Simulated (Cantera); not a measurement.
A freely propagating, adiabatic, planar premixed flame of 4.53 % C₂H₄, 16.2 % O₂, 79.3 % N₂, unburnt at 573 K and 760 Torr; mixture-averaged transport, grid criteria slope 0.08 and curve 0.16, no radiation.

Model: GRI-Mech 3.0 (53 species, 325 reactions), integrated in Cantera. GRI-Mech 3.0 was tuned for natural gas; its chemistry of ethylene as a main component is partial and can be far from experiment. Burning velocities carry a grid error of a few per cent, more on coarse grids.

Task: Predict: laminar burning velocity; thermal thickness; peak x(C₂H₆); peak x(H₂); peak x(CH₂CO); peak x(HCN).

Result: 
```json
{
 "laminar_burning_velocity": "144 cm/s",
 "thermal_thickness": "0.323 mm",
 "peak x(C₂H₆)": "0.000164",
 "peak x(H₂)": "0.0102",
 "peak x(CH₂CO)": "0.00182",
 "peak x(HCN)": "8.55e-7"
}
```
